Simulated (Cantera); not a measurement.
**Equilibrium for fluorocarbon and chlorocarbon gases: CF4**

Feed: 1 mol CF4, at 0.0100 bar.

Method: chemical equilibrium by Gibbs-energy minimisation in Cantera with the NASA 1993 tables (ideal gas, pure condensed phases). Candidate condensed phases: C; 13 gas species. Gases not in the tables: C2F6 and larger saturated fluorocarbons. The numbers say what is thermodynamically allowed, not how fast it happens.

From 1748 K to 1898 K nothing is condensed. The main C-bearing gas is CF4 throughout.

```csv
T (K),x CF4,x F,x CF2,x CF3,x CF,x C2F4,x F2,x C2F2
1748,0.992,0.00493,0.00217,0.000599,2.51e-7,2.47e-8,4.88e-9,1.31e-10
1773,0.990,0.00660,0.00292,0.000756,4.20e-7,3.44e-8,7.42e-9,2.30e-10
1798,0.986,0.00876,0.00391,0.000948,6.93e-7,4.72e-8,1.11e-8,3.97e-10
1823,0.982,0.0115,0.00517,0.00118,1.13e-6,6.43e-8,1.66e-8,6.77e-10
1848,0.977,0.0151,0.00680,0.00146,1.81e-6,8.68e-8,2.43e-8,1.14e-9
1873,0.970,0.0195,0.00886,0.00179,2.86e-6,1.16e-7,3.53e-8,1.88e-9
1898,0.961,0.0251,0.0115,0.00218,4.47e-6,1.54e-7,5.06e-8,3.07e-9
```
x: gas mole fraction; nothing condenses.
